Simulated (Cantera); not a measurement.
Charge: 1 mol CHF3, 0.65 mol HCl, 0.31 mol H2, at 3475 K and 75.0 Torr.

These are equilibrium values from Cantera (NASA tables, ideal gas, pure condensed phases), not measurements of a reactor. The tables' values for CCl are old estimates; treat these amounts as uncertain. Rates play no part.

```tsv
species	before	after
HF	0.433	0.479
F	0.220	0.196
Cl	0.145	0.149
H	0.0796	0.0536
C	0.0147	0.00958
C3	0.0498	0.0539
CF	0.0350	0.0358
CH	4.82e-5	3.02e-5
CF2	0.00228	0.00356
C5	0.00110	0.00171
C2HCl	1.40e-5	2.08e-5
H2	0.00204	0.00148
C2HF	5.54e-5	7.40e-5
```
Gas species are given as mole fractions.

**Question.** What was changed between the two runs?
A) CHF3 replaced by CH2F2
B) H2 from 0.31 to 1.6 mol
C) temperature from 3475 K to 2950 K
D) temperature from 3475 K to 3375 K

**Answer.** D, temperature from 3475 K to 3375 K
